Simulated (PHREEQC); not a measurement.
PHREEQC input (ion-association model, phreeqc.dat):

```
SOLUTION 1
  temp 25
  units mmol/kgw
  pH 7 charge
  S(6) 71
  Mn(2) 71
END
```

Output (species under 1e-10 mol/kgw left out):

```
Initial solution 1.

-----------------------------Solution composition------------------------------

	Elements           Molality       Moles

	Mn(2)             7.100e-02   7.100e-02
	S(6)              7.100e-02   7.100e-02

----------------------------Description of solution----------------------------

                                       pH  =   6.383      Charge balance
                                       pe  =   4.000
    Specific Conductance (µS/cm,  25°C)  = 6871
                        Density (g/cm³)  =   1.00711
                               Volume (L)  =   1.00358
                        Activity of water  =   0.998
                 Ionic strength (mol/kgw)  =   1.612e-01
                       Mass of water (kg)  =   1.000e+00
                 Total alkalinity (eq/kg)  =   2.996e-17
                       Temperature (°C)  =  25.00
                  Electrical balance (eq)  =   4.288e-14
 Percent error, 100*(Cat-|An|)/(Cat+|An|)  =   0.00
                               Iterations  =   7
                                  Total H  = 1.110124e+02
                                  Total O  = 5.579022e+01

----------------------------Distribution of species----------------------------

                                               Log       Log       Log    mole V
   Species          Molality    Activity  Molality  Activity     Gamma  cm³/mol

   H+              5.135e-07   4.139e-07    -6.289    -6.383    -0.094      0.00
   OH-             3.370e-08   2.441e-08    -7.472    -7.612    -0.140     -3.58
   H2O             5.551e+01   9.981e-01     1.744    -0.001     0.000     18.07
Mn(2)         7.100e-02
   Mn+2            4.030e-02   1.406e-02    -1.395    -1.852    -0.457    -17.74
   MnSO4           3.070e-02   3.186e-02    -1.513    -1.497     0.016     22.54
   MnOH+           1.158e-06   8.716e-07    -5.936    -6.060    -0.123     (0)
S(6)          7.100e-02
   SO4-2           4.030e-02   1.274e-02    -1.395    -1.895    -0.500     15.91
   MnSO4           3.070e-02   3.186e-02    -1.513    -1.497     0.016     22.54
   HSO4-           6.782e-07   5.128e-07    -6.169    -6.290    -0.121     40.61

------------------------------Saturation indices-------------------------------

  Phase               SI** log IAP   log K(298 K,   1 atm)

  H2(g)           -20.82    -23.92   -3.10  H2
  H2O(g)           -1.50     -0.00    1.50  H2O
  Hausmannite      -7.52     53.51   61.03  Mn3O4
  Manganite        -4.04     21.30   25.34  MnOOH
  O2(g)           -41.66    -44.55   -2.89  O2
  Pyrochroite      -4.29     10.91   15.20  Mn(OH)2
  Pyrolusite       -9.70     31.68   41.38  MnO2:H2O

**For a gas, SI = log10(fugacity). Fugacity = pressure * phi / 1 atm.
  For ideal gases, phi = 1.
```

This is a speciation only: nothing precipitates in the calculation. Species that the database lacks are ignored. Rows of some solids may be left out of the saturation table. The pe isn't typed and stays at its default of 4, so the indices of metals, sulfur and redox gases mean little.
